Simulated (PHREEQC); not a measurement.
PHREEQC input (ion-association model, wateq4f.dat):

```
SOLUTION 1
  temp 25
  units mmol/kgw
  pH 7 charge
  N(5) 12.8
  Cu(2) 6.4
  S(6) 7.5
  B 2
END
```

Output:

```
Initial solution 1.

-----------------------------Solution composition------------------------------

	Elements           Molality       Moles

	B                 2.000e-03   2.000e-03
	Cu(2)             6.400e-03   6.400e-03
	N(5)              1.280e-02   1.280e-02
	S(6)              7.500e-03   7.500e-03

----------------------------Description of solution----------------------------

                                       pH  =   1.963      Charge balance
                                       pe  =   4.000
                        Activity of water  =   0.999
                 Ionic strength (mol/kgw)  =   3.211e-02
                       Mass of water (kg)  =   1.000e+00
                 Total alkalinity (eq/kg)  =  -1.500e-02
                       Temperature (°C)  =  25.00
                  Electrical balance (eq)  =   6.158e-17
 Percent error, 100*(Cat-|An|)/(Cat+|An|)  =   0.00
                               Iterations  =   9
                                  Total H  = 1.110334e+02
                                  Total O  = 5.558062e+01

----------------------------Distribution of species----------------------------

                                               Log       Log       Log    mole V
   Species          Molality    Activity  Molality  Activity     Gamma  cm³/mol

   H+              1.250e-02   1.089e-02    -1.903    -1.963    -0.060      0.00
   OH-             1.094e-12   9.187e-13   -11.961   -12.037    -0.076     (0)
   H2O             5.551e+01   9.993e-01     1.744    -0.000     0.000     18.07
B             2.000e-03
   H3BO3           2.000e-03   2.015e-03    -2.699    -2.696     0.003     (0)
   H2BO3-          1.279e-10   1.065e-10    -9.893    -9.973    -0.080     (0)
Cu(2)         6.400e-03
   Cu+2            5.255e-03   2.821e-03    -2.279    -2.550    -0.270     (0)
   CuSO4           1.145e-03   1.154e-03    -2.941    -2.938     0.003     (0)
   CuOH+           3.070e-09   2.589e-09    -8.513    -8.587    -0.074     (0)
   Cu2(OH)2+2      5.723e-12   2.933e-12   -11.242   -11.533    -0.290     (0)
   Cu(OH)2         4.927e-13   4.964e-13   -12.307   -12.304     0.003     (0)
   Cu(OH)3-        3.244e-24   2.745e-24   -23.489   -23.562    -0.073     (0)
   Cu(OH)4-2       9.808e-35   5.026e-35   -34.008   -34.299    -0.290     (0)
H(0)          1.667e-15
   H2              8.333e-16   8.395e-16   -15.079   -15.076     0.003     (0)
N(5)          1.280e-02
   NO3-            1.280e-02   1.070e-02    -1.893    -1.970    -0.078     (0)
O(0)          0.000e+00
   O2              0.000e+00   0.000e+00   -62.232   -62.229     0.003     (0)
S(6)          7.500e-03
   SO4-2           3.850e-03   2.003e-03    -2.415    -2.698    -0.284     (0)
   HSO4-           2.505e-03   2.121e-03    -2.601    -2.673    -0.072     (0)
   CuSO4           1.145e-03   1.154e-03    -2.941    -2.938     0.003     (0)

------------------------------Saturation indices-------------------------------

  Phase               SI** log IAP   log K(298 K,   1 atm)

  Antlerite       -10.79     -2.50    8.29  Cu3(OH)4SO4
  Brochantite     -16.46     -1.12   15.34  Cu4(OH)6SO4
  Chalcanthite     -2.61     -5.25   -2.64  CuSO4:5H2O
  Cu(OH)2          -7.26      1.38    8.64  Cu(OH)2
  Cu2(OH)3NO3     -10.42     -1.18    9.24  Cu2(OH)3NO3
  CuOCuSO4        -15.40     -3.87   11.53  CuO:CuSO4
  CuSO4            -8.26     -5.25    3.01  CuSO4
  H2(g)           -11.93    -15.08   -3.15  H2
  H2O(g)           -1.51     -0.00    1.51  H2O
  Langite         -17.91     -1.12   16.79  Cu4(OH)6SO4:H2O
  O2(g)           -59.34    -62.23   -2.89  O2
  Tenorite         -6.24      1.38    7.62  CuO

**For a gas, SI = log10(fugacity). Fugacity = pressure * phi / 1 atm.
  For ideal gases, phi = 1.
```

Precipitation was switched off in this run. Rows of some solids may be left out of the saturation table. The pe isn't typed and stays at its default of 4, so the indices of metals, sulfur and redox gases mean little.
